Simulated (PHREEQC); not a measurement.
PHREEQC input (ion-association model, wateq4f.dat):

```
SOLUTION_MASTER_SPECIES
  An  An-  0  An  62.0  # stands for a non-complexing anion
SOLUTION_SPECIES
  An- = An-
    -log_k 0
    -gamma 3.0 0
PHASES
  Fix_H+
    H+ = H+
    -log_k 0
SOLUTION 1
  temp 25
  units mmol/kgw
  pH 7 charge
  S(6) 0.029
  Cu(2) 0.029
  Cl 1.22
  Sr 0.61
  Na 300
  An 300
END
SELECTED_OUTPUT 1
  -reset false
  -pH true
  -pe true
  -ionic_strength true
  -water true
  -totals Cl Cu Na S Sr Cu(1) Cu(2) S(-2) S(6)
  -molalities Hfo_wOH Hfo_wOH2+ Hfo_wO- Hfo_sOH Hfo_sOH2+ Hfo_sO- Hfo_wSO4- Hfo_wOHSO4-2 Hfo_sOCu+ Hfo_wOCu+
    Hfo_sOHSr+2 Hfo_wOSr+ Hfo_wOSrOH
  -saturation_indices Celestite Tenorite Brochantite Antlerite Atacamite Halite Mirabilite Chalcanthite
USER_PUNCH 1
  -headings sigma psi
  10 PUNCH EDL("sigma", "Hfo"), EDL("psi", "Hfo")
PRINT
  -reset false
USE solution 1
SURFACE 1
  Hfo_wOH 0.00359551 600 1.6
  Hfo_sOH 8.98876e-05
EQUILIBRIUM_PHASES 1
  Fix_H+ -3 HAn 10
    -force_equality true
  O2(g) -0.68 10
END
# ... the last block is repeated for the other 12 points of pH, with NaOH or the acid as the point needs
```

Selected output (columns that matter, 13 of 13 rows; pH added in front):

```
pH	mu	Cl	Cu	Na	S	Sr	si_Celestite	si_Tenorite	si_Brochantite	si_Antlerite	si_Atacamite	si_Halite	si_Mirabilite	si_Chalcanthite
3	0.305	0.00122	2.8964e-05	0.3	8.8356e-07	0.00061	-3.9312	-6.7025	-24.488	-18.351	-11.591	-5.3266	-7.0666	-9.2696
3.67	0.30395	0.00122	2.8257e-05	0.3	9.2014e-07	0.00061	-3.9044	-5.3728	-20.483	-15.675	-9.6013	-5.3263	-7.0398	-9.2533
4.33	0.30357	0.00122	1.9672e-05	0.3	1.1648e-06	0.00060999	-3.7998	-4.21	-17.047	-13.402	-7.9355	-5.3262	-6.9353	-9.306
5	0.30318	0.00122	3.4439e-06	0.3	2.1794e-06	0.00060993	-3.527	-3.6268	-15.781	-12.72	-7.4391	-5.3261	-6.6625	-9.7901
5.67	0.30278	0.00122	2.5395e-07	0.3	6.0153e-06	0.00060958	-3.086	-3.4201	-15.854	-12.999	-7.6956	-5.326	-6.2211	-10.482
6.33	0.30243	0.00122	1.9461e-08	0.3	1.5919e-05	0.00060719	-2.6648	-3.2287	-15.985	-13.322	-7.9729	-5.326	-5.7982	-11.188
7	0.30213	0.00122	2.5512e-09	0.3	2.5617e-05	0.00059318	-2.468	-2.9589	-16.039	-13.646	-8.1032	-5.3259	-5.5913	-12.051
7.67	0.30182	0.00122	2.7432e-09	0.3	2.8489e-05	0.00055581	-2.4498	-2.508	-15.529	-13.587	-7.8714	-5.3258	-5.5448	-12.894
8.33	0.30183	0.00122	7.343e-09	0.30033	2.8936e-05	0.00050461	-2.4849	-2.0427	-14.981	-13.504	-7.6008	-5.3254	-5.537	-13.742
9	0.30183	0.00122	1.807e-08	0.30099	2.8991e-05	0.00033868	-2.6568	-1.6488	-14.744	-13.661	-7.483	-5.3244	-5.5339	-14.687
9.67	0.30181	0.00122	5.1987e-08	0.30185	2.8998e-05	0.00010101	-3.1815	-1.1897	-14.247	-13.623	-7.2347	-5.3232	-5.5307	-15.567
10.33	0.3022	0.0012199	1.4932e-07	0.30272	2.8999e-05	1.7366e-05	-3.9466	-0.732	-13.736	-13.57	-6.9794	-5.322	-5.5285	-16.429
11	0.30361	0.0012199	5.7275e-07	0.30444	2.8998e-05	3.5277e-06	-4.6413	-0.1511	-12.754	-13.169	-6.4879	-5.3199	-5.5252	-17.19
```

The database's constant for dissolved Cu(OH)2 is higher than later reviews accept. The oxide is taken as insoluble; below pH 4 it would dissolve.
